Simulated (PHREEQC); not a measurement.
Part of a PHREEQC output (ion-association model, wateq4f.dat) (species under 1e-09 mol/kgw left out):

```
Initial solution 1.

-----------------------------Solution composition------------------------------

	Elements           Molality       Moles

	Cl                4.100e-04   4.100e-04
	K                 4.100e-04   4.100e-04
	Mn(2)             1.400e-03   1.400e-03
	Ni                6.100e-02   6.100e-02
	S(6)              6.240e-02   6.240e-02

----------------------------Description of solution----------------------------

                                       pH  =   6.117      Charge balance
                                       pe  =   4.000
                        Activity of water  =   0.998
                 Ionic strength (mol/kgw)  =   1.446e-01
                       Mass of water (kg)  =   1.000e+00
                 Total alkalinity (eq/kg)  =  -2.062e-14
                       Temperature (°C)  =  20.00
                  Electrical balance (eq)  =  -5.353e-11
 Percent error, 100*(Cat-|An|)/(Cat+|An|)  =  -0.00
                               Iterations  =   6
                                  Total H  = 1.110124e+02
                                  Total O  = 5.575582e+01

----------------------------Distribution of species----------------------------

                                               Log       Log       Log    mole V
   Species          Molality    Activity  Molality  Activity     Gamma  cm³/mol

   H+              9.416e-07   7.642e-07    -6.026    -6.117    -0.091      0.00
   OH-             1.207e-08   8.869e-09    -7.918    -8.052    -0.134     (0)
   H2O             5.551e+01   9.983e-01     1.744    -0.001     0.000     18.05
Cl            4.100e-04
   Cl-             3.980e-04   2.938e-04    -3.400    -3.532    -0.132     (0)
   NiCl+           1.155e-05   8.816e-06    -4.937    -5.055    -0.117     (0)
   MnCl+           4.767e-07   3.629e-07    -6.322    -6.440    -0.118     (0)
   NiCl2           9.097e-09   9.405e-09    -8.041    -8.027     0.014     (0)
K             4.100e-04
   K+              3.818e-04   2.819e-04    -3.418    -3.550    -0.132     (0)
   KSO4-           2.816e-05   2.161e-05    -4.550    -4.665    -0.115     (0)
Mn(2)         1.400e-03
   Mn+2            8.353e-04   3.031e-04    -3.078    -3.518    -0.440     (0)
   MnSO4           5.642e-04   5.833e-04    -3.249    -3.234     0.014     (0)
   MnCl+           4.767e-07   3.629e-07    -6.322    -6.440    -0.118     (0)
   MnOH+           8.834e-09   6.725e-09    -8.054    -8.172    -0.118     (0)
Ni            6.100e-02
   Ni+2            3.522e-02   1.195e-02    -1.453    -1.923    -0.470     (0)
   NiSO4           2.571e-02   2.658e-02    -1.590    -1.575     0.014     (0)
   Ni(SO4)2-2      5.243e-05   1.778e-05    -4.280    -4.750    -0.470     (0)
   NiCl+           1.155e-05   8.816e-06    -4.937    -5.055    -0.117     (0)
   NiOH+           1.974e-06   1.507e-06    -5.705    -5.822    -0.117     (0)
   NiCl2           9.097e-09   9.405e-09    -8.041    -8.027     0.014     (0)
   Ni(OH)2         1.972e-09   2.038e-09    -8.705    -8.691     0.014     (0)
S(6)          6.240e-02
   SO4-2           3.599e-02   1.192e-02    -1.444    -1.924    -0.480     (0)
   NiSO4           2.571e-02   2.658e-02    -1.590    -1.575     0.014     (0)
   MnSO4           5.642e-04   5.833e-04    -3.249    -3.234     0.014     (0)
   Ni(SO4)2-2      5.243e-05   1.778e-05    -4.280    -4.750    -0.470     (0)
   KSO4-           2.816e-05   2.161e-05    -4.550    -4.665    -0.115     (0)
   HSO4-           1.057e-06   7.962e-07    -5.976    -6.099    -0.123     (0)

------------------------------Saturation indices-------------------------------

  Phase               SI** log IAP   log K(293 K,   1 atm)

  Birnessite      -14.65     28.95   43.60  MnO2
  Bunsenite        -2.44     10.31   12.75  NiO
  H2(g)           -20.23    -23.36   -3.13  H2
  H2O(g)           -1.64     -0.00    1.64  H2O
  Hausmannite     -15.91     46.38   62.29  Mn3O4
  Manganite        -6.51     18.83   25.34  MnOOH
  MnCl2:4H2O      -13.08    -10.59    2.49  MnCl2:4H2O
  MnSO4            -8.30     -5.44    2.86  MnSO4
  Morenosite       -1.45     -3.85   -2.40  NiSO4:7H2O
  Ni(OH)2          -0.11     10.31   10.42  Ni(OH)2
  Ni4(OH)6SO4      -4.92     27.08   32.00  Ni4(OH)6SO4
  Nsutite         -13.62     28.95   42.56  MnO2
  O2(g)           -44.45    -47.30   -2.85  O2
  Pyrochroite      -6.49      8.71   15.20  Mn(OH)2
  Pyrolusite      -13.25     28.95   42.19  MnO2
  Retgersite       -1.80     -3.85   -2.05  NiSO4:6H2O

**For a gas, SI = log10(fugacity). Fugacity = pressure * phi / 1 atm.
  For ideal gases, phi = 1.
```

Q: What share of the Cl does its main species hold, and what mean charge does dissolved Cl carry?

A: Cl- holds 97 % of the Cl; over all its species the charge per Cl is -0.94.

Precipitation was switched off in this run. Rows of some solids may be left out of the saturation table. The pe isn't typed and stays at its default of 4, so the indices of metals, sulfur and redox gases mean little.
